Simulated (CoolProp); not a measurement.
A single-stage vapour-compression cycle with the fluid: evaporating at 242.15 K (dew point), condensing at 294.15 K (bubble point), superheat 2 K, subcooling 2 K, compressor efficiency 0.6, no pressure losses. The same conditions are run with several fluids, on thermodynamics alone (safety and materials aside).

Model: reference Helmholtz-energy equation of state of each fluid (1-butene: Lemmon 2005; propane: Lemmon 2009; R143a: Lemmon and Jacobsen 2000; CH2F2 (R32): Tillner-Roth 1997; fluoroethane (R161): Wu 2012), in CoolProp.

```csv
fluid,cooling COP,pressure ratio,discharge temperature (K),refrigerating effect (kJ/kg),volumetric capacity (kJ/m³)
1-butene,2.34,7.61,336.5,309,300
propane,2.23,5.32,333.3,293,1080
R143a,2.13,5.50,329.2,143,1320
CH2F2 (R32),?,5.78,?,274,1990
fluoroethane (R161),2.28,?,361.2,315,?
```

**Question.** Some entries are withheld; supply them.

**Answer.** 
- CH2F2 (R32), cooling COP: 2.19
- CH2F2 (R32), discharge temperature (K): 394.1
- fluoroethane (R161), pressure ratio: 6.10
- fluoroethane (R161), volumetric capacity (kJ/m³): 1050
